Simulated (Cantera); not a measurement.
**Gas-phase reforming**

An isothermal, constant-pressure homogeneous reactor starts with CH4 : CO2 : H2 : N2 = 1 : 1.4 : 0.23 : 0.013 (molar parts), at 2125 K and 4130 Torr.

Cantera simulation using GRI-Mech 3.0 (53 species, 325 reactions); the numbers are that mechanism's predictions, not measurements.

| t (s) | x CH4 | x CO2 | x H2 | x O2 | x OH | x CH3 |
|---|---|---|---|---|---|---|
| 0.000500 | 0.0127 | 0.0668 | 0.249 | 2.80e-8 | 8.71e-5 | 0.000807 |
| 0.00126 | 0.00996 | 0.0460 | 0.303 | 1.42e-8 | 5.88e-5 | 0.000560 |
| 0.00316 | 0.00644 | 0.0302 | 0.356 | 6.91e-9 | 3.79e-5 | 0.000329 |
| 0.00793 | 0.00304 | 0.0208 | 0.392 | 3.71e-9 | 2.58e-5 | 0.000147 |
| 0.0199 | 0.000598 | 0.0172 | 0.408 | 2.68e-9 | 2.13e-5 | 2.81e-5 |
| 0.0501 | 1.70e-6 | 0.0168 | 0.410 | 2.59e-9 | 2.09e-5 | 7.99e-8 |
| 0.126 | 3.02e-7 | 0.0168 | 0.410 | 2.59e-9 | 2.09e-5 | 1.42e-8 |
| 0.316 | 3.02e-7 | 0.0168 | 0.410 | 2.59e-9 | 2.09e-5 | 1.42e-8 |
| 0.795 | 3.02e-7 | 0.0168 | 0.410 | 2.59e-9 | 2.09e-5 | 1.42e-8 |
| 2.00 | 3.02e-7 | 0.0168 | 0.410 | 2.59e-9 | 2.09e-5 | 1.42e-8 |
| 5.02 | 3.02e-7 | 0.0168 | 0.410 | 2.59e-9 | 2.09e-5 | 1.42e-8 |
| 12.6 | 3.02e-7 | 0.0168 | 0.410 | 2.59e-9 | 2.09e-5 | 1.42e-8 |
| 31.7 | 3.02e-7 | 0.0168 | 0.410 | 2.59e-9 | 2.09e-5 | 1.42e-8 |
| 79.6 | 3.02e-7 | 0.0168 | 0.410 | 2.59e-9 | 2.09e-5 | 1.42e-8 |
| 200 | 3.02e-7 | 0.0168 | 0.410 | 2.59e-9 | 2.09e-5 | 1.42e-8 |
x: mole fraction; the columns are a selection and need not sum to one.

Equilibrium at this temperature and pressure: CH4 3.39e-7, CO2 0.0168, H2 0.410, O2 2.59e-9, OH 2.09e-5, CH3 1.59e-8 (gas phase only).
